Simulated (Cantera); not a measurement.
Source: NASA polynomial tables (part measured, part estimated), evaluated in Cantera. Values are per mole of reaction as written; species without (g) are pure solids or liquids, kept so even where they would boil at 1 bar.

4 NH3(g) + 8 CrO3(g) → 4 Cr2N + 9 O2(g) + 6 H2O(g), with ΔH° = 574.0 kJ and ΔS° = 339.2 J/K at 300 K.

Question: How far is the shortcut ΔG° ≈ ΔH°(300 K) − T·ΔS°(300 K) from the full temperature-dependent value at 1175, 1225, 1275, 1325, 1375, 1425 K?

Answer: 
```tsv
T (K)	shortcut (kJ)	full (kJ)	difference (kJ)	difference in log10 K
1175	175.4	110.6	64.9	-2.88
1225	158.5	88.0	70.5	-3.01
1275	141.5	65.2	76.3	-3.13
1325	124.6	42.2	82.3	-3.25
1375	107.6	19.1	88.5	-3.36
1425	90.6	-4.3	94.9	-3.48
```
The shortcut ignores the heat-capacity change of the reaction.
